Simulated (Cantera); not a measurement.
What does this Cantera script print?

```python
import numpy as np
import cantera as ct

gas_names = [...]  # 93 gases of nasa_gas.yaml made of C, H, N, Ti
cond_names = """
    C(gr) C6H6(L) C7H8(L) C8H18(L),n-octa Ti(a) Ti(b) Ti(L) TiC(s) TiC(L) TiN(s) TiN(L)
""".split()


# ... load() reads the species with a 1 bar reference pressure and builds the phases ...
atoms = {
    'Ti(NMe2)4': {'Ti': 1, 'C': 8, 'H': 24, 'N': 4},
    'H2': {'H': 2},
}
top_T = {'C(gr)': 4500}  # K; cautious upper limits of use, not melting points


# ... equilibrate(T, P, feed) seeds the gas with the atoms and calls Mixture.equilibrate('TP', solver="vcs", rtol=1e-11, max_steps=5000) ...
results = []
feed = {'Ti(NMe2)4': 1, 'H2': 4.9}  # mol
P = 1100  # Pa
for T in [1000, 1100, 1200, 1300, 1400, 1500, 1600, 1700, 1800, 1900, 2000]:
    mix = equilibrate(T, P, feed)
    results.append((T, P, feed, dict(zip(mix.species_names, mix.species_moles))))

top = {s: max(r[3][s] / sum(r[3][g] for g in gas_names) for r in results) for s in gas_names}
cols = sorted((s for s in top if top[s] > 1e-06), key=lambda s: -top[s])[:5]
seen = [c for c in cond_names if any(r[3].get(c, 0) > 1e-12 for r in results)]
print("log10 of partial pressures in bar; condensed amounts in mol")
print(f"{'T/K':>10s}" + "".join(f"{s[:9]:>10s}" for s in cols + seen))
for T, P, feed, n in results:
    ng = sum(n[g] for g in gas_names)
    print(f"{T:10.4g}" + "".join(f"{np.log10(max(n[s] / ng * P / 1e5, 1e-99)):10.3f}" for s in cols)
          + "".join(f"{n.get(c, 0):10.4g}" for c in seen))
```

It prints:

```
log10 of partial pressures in bar; condensed amounts in mol
       T/K        H2        N2         H       HCN       CH4     C(gr)    TiC(s)    TiN(s)
      1000    -1.996    -3.047    -9.642    -7.806    -5.012     7.984         0         1
      1100    -1.996    -3.047    -8.585    -7.175    -5.436     7.994         0         1
      1200    -1.996    -3.047    -7.703    -6.649    -5.793     7.997         0         1
      1300    -1.996    -3.047    -6.954    -6.205    -6.096     7.998         0         1
      1400    -2.007    -2.934    -6.317    -5.775    -6.379     6.996         1         0
      1500    -2.007    -2.935    -5.758    -5.447    -6.605     6.993         1         0
      1600    -2.008    -2.935    -5.268    -5.160    -6.802     6.987         1         0
      1700    -2.008    -2.937    -4.836    -4.909    -6.977     6.975         1         0
      1800    -2.009    -2.939    -4.451    -4.686    -7.132     6.957         1         0
      1900    -2.011    -2.942    -4.106    -4.488    -7.273     6.928         1         0
      2000    -2.015    -2.947    -3.797    -4.313    -7.403     6.885         1         0
```

Method: chemical equilibrium by Gibbs-energy minimisation in Cantera with the NASA 1993 tables (ideal gas, pure condensed phases). The feed counts by its element totals alone. TiN, TiC: taken at fixed stoichiometry. Condensed phases not in the tables: solid solutions among these carbides, nitrides and lower oxides.
